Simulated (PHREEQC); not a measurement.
Part of a PHREEQC output (ion-association model, wateq4f.dat) (species under 1e-09 mol/kgw left out):

```
Initial solution 1.

-----------------------------Solution composition------------------------------

	Elements           Molality       Moles

	As(5)             3.400e-04   3.400e-04
	C(4)              1.800e-02   1.800e-02
	Fe(2)             9.600e-02   9.600e-02
	Na                1.860e-01   1.860e-01
	S(6)              1.800e-01   1.800e-01

----------------------------Description of solution----------------------------

                                       pH  =   6.971      Charge balance
                                       pe  =   4.000
                        Activity of water  =   0.993
                 Ionic strength (mol/kgw)  =   4.127e-01
                       Mass of water (kg)  =   1.000e+00
                 Total alkalinity (eq/kg)  =   1.766e-02
                       Total CO2 (mol/kg)  =   1.800e-02
                       Temperature (°C)  =  25.00
                  Electrical balance (eq)  =   1.835e-11
 Percent error, 100*(Cat-|An|)/(Cat+|An|)  =   0.00
                               Iterations  =   8
                                  Total H  = 1.110292e+02
                                  Total O  = 5.628043e+01

----------------------------Distribution of species----------------------------

                                               Log       Log       Log    mole V
   Species          Molality    Activity  Molality  Activity     Gamma  cm³/mol

   OH-             1.436e-07   9.302e-08    -6.843    -7.031    -0.188     (0)
   H+              1.386e-07   1.069e-07    -6.858    -6.971    -0.113      0.00
   H2O             5.551e+01   9.931e-01     1.744    -0.003     0.000     18.07
As(5)         3.400e-04
   HAsO4-2         2.122e-04   6.044e-05    -3.673    -4.219    -0.545     (0)
   H2AsO4-         1.278e-04   9.337e-05    -3.893    -4.030    -0.136     (0)
   AsO4-3          2.136e-08   1.266e-09    -7.670    -8.898    -1.227     (0)
   H3AsO4          1.811e-09   1.991e-09    -8.742    -8.701     0.041     (0)
C(4)          1.800e-02
   FeHCO3+         8.203e-03   5.993e-03    -2.086    -2.222    -0.136     (0)
   HCO3-           7.692e-03   5.406e-03    -2.114    -2.267    -0.153     (0)
   CO2             1.190e-03   1.308e-03    -2.925    -2.883     0.041     (0)
   FeCO3           5.736e-04   6.308e-04    -3.241    -3.200     0.041     (0)
   NaHCO3          3.245e-04   3.569e-04    -3.489    -3.447     0.041     (0)
   CO3-2           9.721e-06   2.372e-06    -5.012    -5.625    -0.613     (0)
   NaCO3-          7.377e-06   5.185e-06    -5.132    -5.285    -0.153     (0)
Fe(2)         9.600e-02
   FeSO4           4.519e-02   4.970e-02    -1.345    -1.304     0.041     (0)
   Fe+2            4.198e-02   1.109e-02    -1.377    -1.955    -0.578     (0)
   FeHCO3+         8.203e-03   5.993e-03    -2.086    -2.222    -0.136     (0)
   FeCO3           5.736e-04   6.308e-04    -3.241    -3.200     0.041     (0)
   FeOH+           4.702e-05   3.257e-05    -4.328    -4.487    -0.159     (0)
   FeHSO4+         4.779e-08   3.491e-08    -7.321    -7.457    -0.136     (0)
   Fe(OH)2         2.343e-09   2.576e-09    -8.630    -8.589     0.041     (0)
Na            1.860e-01
   Na+             1.646e-01   1.174e-01    -0.784    -0.930    -0.147     (0)
   NaSO4-          2.110e-02   1.483e-02    -1.676    -1.829    -0.153     (0)
   NaHCO3          3.245e-04   3.569e-04    -3.489    -3.447     0.041     (0)
   NaCO3-          7.377e-06   5.185e-06    -5.132    -5.285    -0.153     (0)
S(6)          1.800e-01
   SO4-2           1.137e-01   2.521e-02    -0.944    -1.598    -0.654     (0)
   FeSO4           4.519e-02   4.970e-02    -1.345    -1.304     0.041     (0)
   NaSO4-          2.110e-02   1.483e-02    -1.676    -1.829    -0.153     (0)
   HSO4-           3.857e-07   2.620e-07    -6.414    -6.582    -0.168     (0)
   FeHSO4+         4.779e-08   3.491e-08    -7.321    -7.457    -0.136     (0)

------------------------------Saturation indices-------------------------------

  Phase               SI** log IAP   log K(298 K,   1 atm)

  As2O5(cr)       -25.62    -17.39    8.23  As2O5
  CO2(g)           -1.42     -2.88   -1.47  CO2
  H2(g)           -21.94    -25.09   -3.15  H2
  H2O(g)           -1.51     -0.00    1.51  H2O
  Melanterite      -1.37     -3.57   -2.21  FeSO4:7H2O
  Mirabilite       -2.38     -3.49   -1.11  Na2SO4:10H2O
  Nahcolite        -2.65     -3.20   -0.55  NaHCO3
  Natron           -6.20     -7.52   -1.31  Na2CO3:10H2O
  O2(g)           -39.31    -42.20   -2.89  O2
  Siderite          3.31     -7.58  -10.89  FeCO3
  Siderite(d)(3)    2.87     -7.58  -10.45  FeCO3
  Thenardite       -3.28     -3.46   -0.18  Na2SO4
  Thermonatrite    -7.61     -7.49    0.12  Na2CO3:H2O
  Trona            -9.89    -10.69   -0.80  NaHCO3:Na2CO3:2H2O

**For a gas, SI = log10(fugacity). Fugacity = pressure * phi / 1 atm.
  For ideal gases, phi = 1.
```

Problem. What share of the As does its main species hold, and what mean charge does dissolved As carry?

Solution. HAsO4-2 holds 62 % of the As; over all its species the charge per As is -1.62.

Precipitation was switched off in this run. Saturation is exceeded, for instance for Siderite; the values hold only as long as no solid forms. Complexes and solids missing from the database can't appear. Rows of some solids may be left out of the saturation table. The pe isn't typed and stays at its default of 4, so the indices of metals, sulfur and redox gases mean little.
